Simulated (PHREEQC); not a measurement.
Part of a PHREEQC output (ion-association model, phreeqc.dat) (species under 1e-09 mol/kgw left out):

```
Initial solution 1.

-----------------------------Solution composition------------------------------

	Elements           Molality       Moles

	P                 1.560e-02   1.560e-02

----------------------------Description of solution----------------------------

                                       pH  =   2.139      Charge balance
                                       pe  =   4.000
    Specific Conductance (µS/cm,  25°C)  = 2824
                        Density (g/cm³)  =   0.99794
                               Volume (L)  =   1.00359
                        Activity of water  =   1.000
                 Ionic strength (mol/kgw)  =   7.895e-03
                       Mass of water (kg)  =   1.000e+00
                 Total alkalinity (eq/kg)  =  -1.560e-02
                       Temperature (°C)  =  25.00
                  Electrical balance (eq)  =   1.638e-16
 Percent error, 100*(Cat-|An|)/(Cat+|An|)  =   0.00
                               Iterations  =   9
                                  Total H  = 1.110592e+02
                                  Total O  = 5.556862e+01

----------------------------Distribution of species----------------------------

                                               Log       Log       Log    mole V
   Species          Molality    Activity  Molality  Activity     Gamma  cm³/mol

   H+              7.894e-03   7.268e-03    -2.103    -2.139    -0.036      0.00
   H2O             5.551e+01   9.996e-01     1.744    -0.000     0.000     18.07
P             1.560e-02
   H2PO4-          7.894e-03   7.214e-03    -2.103    -2.142    -0.039     33.27
   H3PO4           7.706e-03   7.720e-03    -2.113    -2.112     0.001     47.41
   HPO4-2          8.870e-08   6.162e-08    -7.052    -7.210    -0.158      6.93

------------------------------Saturation indices-------------------------------

  Phase               SI** log IAP   log K(298 K,   1 atm)

  H2(g)           -12.33    -15.43   -3.10  H2
  H2O(g)           -1.50     -0.00    1.50  H2O
  O2(g)           -58.63    -61.53   -2.89  O2

**For a gas, SI = log10(fugacity). Fugacity = pressure * phi / 1 atm.
  For ideal gases, phi = 1.
```

What share of the P does its main species hold, and what mean charge does dissolved P carry?

H2PO4- holds 51 % of the P; over all its species the charge per P is -0.51.

Precipitation was switched off in this run. Species that the database lacks are ignored. Rows of some solids may be left out of the saturation table. The pe isn't typed and stays at its default of 4, so the indices of metals, sulfur and redox gases mean little.
